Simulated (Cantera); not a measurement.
An adiabatic, constant-pressure homogeneous reactor starts with CH4 : C2H6 : O2 : N2 : H2O = 1 : 0.3 : 3.47 : 13 : 0.36 (molar parts), at 1598 K and 1.00 bar. Integrator tolerance rtol = 1e-08.

Model: GRI-Mech 3.0 (53 species, 325 reactions), integrated in Cantera.

**Question.** What does this change do: pressure from 1.00 bar to 5.30 bar?

**Answer.** 
```tsv
quantity	before	after
time of steepest temperature rise	69.8 µs	21.5 µs
temperature at 1.00 s	2719 K	2830 K
equilibrium temperature	2719 K	2830 K
x(CH4) at 1.00 s	<1e-12 (gas-phase equilibrium <1e-12)	<1e-12 (gas-phase equilibrium <1e-12)
x(C2H6) at 1.00 s	<1e-12 (gas-phase equilibrium <1e-12)	<1e-12 (gas-phase equilibrium <1e-12)
x(O2) at 1.00 s	0.0317 (gas-phase equilibrium 0.0317)	0.0281 (gas-phase equilibrium 0.0281)
x(HO2) at 1.00 s	7.05e-6 (gas-phase equilibrium 7.05e-6)	1.27e-5 (gas-phase equilibrium 1.27e-5)
x(H2O2) at 1.00 s	2.81e-7 (gas-phase equilibrium 2.81e-7)	7.79e-7 (gas-phase equilibrium 7.79e-7)
x(CH2O) at 1.00 s	1.65e-10 (gas-phase equilibrium 1.65e-10)	5.47e-10 (gas-phase equilibrium 5.47e-10)
x(NO2) at 1.00 s	3.32e-6 (gas-phase equilibrium 3.32e-6)	7.25e-6 (gas-phase equilibrium 7.25e-6)
```

**Question.** What does this change do: pressure from 1.00 bar to 13.0 bar?

**Answer.** 
```
quantity                                                              before                                      after
---------------------------------  -----------------------------------------  -----------------------------------------
time of steepest temperature rise                                    69.8 µs                                    12.0 µs
temperature at 1.00 s                                                 2719 K                                     2885 K
equilibrium temperature                                               2719 K                                     2885 K
x(CH4) at 1.00 s                       <1e-12 (gas-phase equilibrium <1e-12)      <1e-12 (gas-phase equilibrium <1e-12)
x(C2H6) at 1.00 s                      <1e-12 (gas-phase equilibrium <1e-12)      <1e-12 (gas-phase equilibrium <1e-12)
x(O2) at 1.00 s                        0.0317 (gas-phase equilibrium 0.0317)      0.0262 (gas-phase equilibrium 0.0262)
x(HO2) at 1.00 s                     7.05e-6 (gas-phase equilibrium 7.05e-6)    1.70e-5 (gas-phase equilibrium 1.70e-5)
x(H2O2) at 1.00 s                    2.81e-7 (gas-phase equilibrium 2.81e-7)    1.32e-6 (gas-phase equilibrium 1.32e-6)
x(CH2O) at 1.00 s                  1.65e-10 (gas-phase equilibrium 1.65e-10)  9.80e-10 (gas-phase equilibrium 9.80e-10)
x(NO2) at 1.00 s                     3.32e-6 (gas-phase equilibrium 3.32e-6)    1.09e-5 (gas-phase equilibrium 1.09e-5)
```
The pressure lies above the range GRI-Mech 3.0 was tuned for (to about 10 atm).
